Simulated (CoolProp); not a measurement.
CHF3 (R23) at 298.15 K and 2.54 MPa flows at 1.4 m/s in a round tube of 50 mm bore and 1.5 µm roughness, fully developed (64/Re and Nu = 3.66 if laminar; Colebrook and Gnielinski if turbulent). Each further row changes one setting.

Computed with CoolProp (reference Helmholtz-energy equation of state, Penoncello 2003).

| case | Reynolds number | Darcy friction factor | pressure drop (Pa/m) | heat-transfer coefficient (W/(m² K)) | mass flow (kg/h) |
|---|---|---|---|---|---|
| as stated | 412000 | 0.0140 | ? | ? | 917 |
| velocity 2.8 m/s | 824000 | ? | 91.6 | ? | 1830 |
| diameter 100 mm | 824000 | ? | 11.2 | 220 | 3670 |

What belongs in the gaps?


- as stated, pressure drop (Pa/m): 25.4
- as stated, heat-transfer coefficient (W/(m² K)): 250
- velocity 2.8 m/s, Darcy friction factor: 0.0126
- velocity 2.8 m/s, heat-transfer coefficient (W/(m² K)): 450
- diameter 100 mm, Darcy friction factor: 0.0123

Viscosity comes from a separate model (Shan 2000). Thermal conductivity comes from a separate model (Shan 2000).
